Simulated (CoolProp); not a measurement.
A simple Rankine cycle with diethyl ether: condensing at 312.15 K, boiler at 1.74 MPa, turbine inlet 423.7 K, turbine efficiency 0.6, pump efficiency 0.6, no recuperator. Each further row changes one setting.

Model: reference Helmholtz-energy equation of state, Thol 2014, in CoolProp.

```
case                             thermal efficiency (%)  net work (kJ/kg)  heat in (kJ/kg)  turbine exit temperature (K)  volume ratio over the turbine
-------------------------------  ----------------------  ----------------  ---------------  ----------------------------  -----------------------------
as stated                                          11.0              56.2              510                         366.5                              ?
turbine inlet 443.7 K                              11.0              61.8              562                         390.9                           16.6
condensing temperature 304.15 K                    11.8                 ?              528                         362.6                           23.6
boiler pressure 1.22 MPa                              ?              53.3              533                             ?                           11.1
turbine efficiency 0.5                              9.1                 ?              510                         371.8                           18.2
```

Q: Complete the blanks.

A: 
- as stated, volume ratio over the turbine: 17.9
- condensing temperature 304.15 K, net work (kJ/kg): 62.5
- boiler pressure 1.22 MPa, thermal efficiency (%): 10.0
- boiler pressure 1.22 MPa, turbine exit temperature (K): 380.3
- turbine efficiency 0.5, net work (kJ/kg): 46.2
